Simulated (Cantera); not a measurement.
# Reactions in the system N-O-Zr

Standard-state values (1 bar) from the NASA 1993 polynomials, evaluated with Cantera. Values are per mole of reaction as written; species without (g) are pure solids or liquids, kept so even where they would boil at 1 bar. ZrN: taken at fixed stoichiometry.

ZrN + O2(g) → Zr + NO2(g)

```csv
T (K),ΔH° (kJ),ΔS° (J/K),ΔG° (kJ),log10 K
300,399.4,34.9,388.9,-67.72
475,398.0,31.2,383.2,-42.14
525,397.6,30.5,381.6,-37.97
575,397.2,29.8,380.1,-34.53
625,396.9,29.1,378.7,-31.65
675,396.5,28.6,377.2,-29.19
725,396.2,28.1,375.8,-27.08
775,395.9,27.8,374.4,-25.23
825,395.7,27.4,373.0,-23.62
875,395.4,27.1,371.7,-22.19
925,395.2,26.9,370.3,-20.91
975,395.0,26.7,369.0,-19.77
```
